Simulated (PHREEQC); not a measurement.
Solution (10 °C): 0.016 mol H3PO4, 0.63 mol HNO3 and 2.1e-05 mol H4SiO4 per kg of water. Closed to the air; pH follows from the charge balance.

Model: ion-association model, phreeqc.dat, run in PHREEQC.

Q: Give the saturation index SI = log(IAP/K) of Chalcedony (SiO2), SiO2(a) (SiO2), Quartz (SiO2), before anything precipitates. Which could form?

A: Chalcedony -0.86; SiO2(a) -1.75; Quartz -0.38. All of them are undersaturated. (pH 0.32.)

Constants without temperature data keep their 25 °C values here.
